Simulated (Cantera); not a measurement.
## Fluorocarbon and chlorocarbon gases: CH3F + H2 + Si

A closed system holds: 1 mol CH3F, 1.6 mol H2, a varied amount of Si, at 1.33 mbar.

Cantera equilibrium calculation (NASA polynomials, part measured and part estimated; ideal gas, pure solids and liquids). Candidate condensed phases: C, C6H6, C7H8, C8H18, Si, SiC; 113 gas species. The tables' values for SiF2, SiF3 are old estimates. Equilibrium is a limit: real reactors are often held back by kinetics, nucleation or transport.

Question: Map the stable condensed phases over T = 650, 850, 1050, 1250, 1450, 1650, 1850, 2050, 2250, 2450, 2650, 2850, 3050 K and n(Si) in mol = 0.062, 0.14, 0.21, 0.28, 0.36, 0.43, 0.5, 0.58, 0.65, 0.72, 0.8.

Answer: 
```
T in K \ n(Si) in mol
         0.062  0.14  0.21  0.28  0.36  0.43   0.5  0.58  0.65  0.72   0.8
   3050      A     A     A     A     A     A     A     A     A     A     A
   2850      A     A     A     A     A     A     A     A     A     A     A
   2650      B     B     B     B     B     B     B     B     B     B     B
   2450      B     B     B     B     B     B     B     B     B     B     B
   2250      B     B     B     B     B     B     B     B     C     C     C
   2050      B     B     B     B     C     C     C     C     C     C     C
   1850      B     B     B     C     C     C     C     C     C     C     C
   1650      B     B     B     C     C     C     C     C     C     C     C
   1450      B     B     B     C     C     C     C     C     C     C     C
   1250      B     B     B     C     C     C     C     C     C     C     C
   1050      B     B     B     C     C     C     C     C     C     C     C
    850      B     B     B     C     C     C     C     C     C     C     C
    650      B     B     B     C     C     C     C     C     C     C     C
```
A: gas only; B: C; C: C + SiC.
